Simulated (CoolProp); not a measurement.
The fluid at 298.15 K and 7.56 MPa is throttled through a valve to 3.41 MPa with no heat exchange. The same conditions are run with several fluids, on thermodynamics alone (safety and materials aside).

Computed with CoolProp (reference Helmholtz-energy equation of state of each fluid (CHF3 (R23): Penoncello 2003; n-heptane: Span 2003; tetradecamethylhexasiloxane (MD4M): Thol 2019; R1336mzz(Z): McLinden 2020; R245fa: Akasaka 2015)).

### Question
Rank CHF3 (R23), n-heptane, tetradecamethylhexasiloxane (MD4M), R1336mzz(Z), R245fa by temperature change (K), highest first.

### Answer
tetradecamethylhexasiloxane (MD4M) (+1.9), n-heptane (+1.8), R1336mzz(Z) (+1.2), R245fa (+1.0), CHF3 (R23) (-13.0)

| fluid | final phase | final density (kg/m³) |
|---|---|---|
| CHF3 (R23) | two-phase, vapour fraction 0.150 | 577 |
| n-heptane | liquid | 681 |
| tetradecamethylhexasiloxane (MD4M) | liquid | 889 |
| R1336mzz(Z) | liquid | 1370 |
| R245fa | liquid | 1350 |
